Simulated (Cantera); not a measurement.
## Reactions in the system H-N-O-V

Source: NASA polynomial tables (part measured, part estimated), evaluated in Cantera. Values are per mole of reaction as written; species without (g) are pure solids or liquids, kept so even where they would boil at 1 bar. VO: taken at fixed stoichiometry.

VO2(g) + NH3(g) ⇌ 3 H(g) + VO + NO(g)

| T (K) | ΔH° (kJ) | ΔS° (J/K) | ΔG° (kJ) | log10 K | condensed phases |
|---|---|---|---|---|---|
| 1325 | 641.4 | 210.5 | 362.5 | -14.29 | VO(s) |
| 1400 | 644.7 | 212.9 | 346.7 | -12.93 | VO(s) |
| 1475 | 648.0 | 215.2 | 330.6 | -11.71 | VO(s) |
| 1550 | 651.2 | 217.3 | 314.4 | -10.59 | VO(s) |
| 1625 | 654.5 | 219.4 | 298.0 | -9.58 | VO(s) |
| 1700 | 657.8 | 221.4 | 281.5 | -8.65 | VO(s) |
| 1775 | 661.1 | 223.3 | 264.8 | -7.79 | VO(s) |
| 1850 | 664.4 | 225.1 | 248.0 | -7.00 | VO(s) |
| 1925 | 667.8 | 226.9 | 231.0 | -6.27 | VO(s) |
| 2000 | 671.1 | 228.6 | 214.0 | -5.59 | VO(s) |
| 2075 | 728.8 | 256.6 | 196.4 | -4.94 | VO(l) |
